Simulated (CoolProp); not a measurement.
A single-stage vapour-compression cycle with the fluid: evaporating at 211.15 K (dew point), condensing at 272.15 K (bubble point), superheat 2 K, subcooling 0 K, compressor efficiency 0.9, no pressure losses. The same conditions are run with several fluids, on thermodynamics alone (safety and materials aside).

Model: reference Helmholtz-energy equation of state of each fluid (CH3F (R41): Lemmon 2006; R134a: Tillner-Roth 1994; propane: Lemmon 2009; CHF3 (R23): Penoncello 2003; R407C: Lemmon 2003; chlorine: Thol 2021), in CoolProp. Blends and air are pseudo-pure fits.

| fluid | cooling COP | pressure ratio | discharge temperature (K) | refrigerating effect (kJ/kg) | volumetric capacity (kJ/m³) |
|---|---|---|---|---|---|
| CH3F (R41) | 2.21 | 8.60 | 360.3 | 327 | 1560 |
| R134a | 2.41 | 20.2 | 306.9 | 163 | 132 |
| propane | 2.42 | 12.0 | 305.0 | 307 | 299 |
| CHF3 (R23) | 2.05 | 8.53 | 326.9 | 135 | 1650 |
| R407C | 2.08 | 22.5 | 330.8 | 177 | 213 |
| chlorine | 2.34 | 14.6 | 433.6 | 245 | 242 |
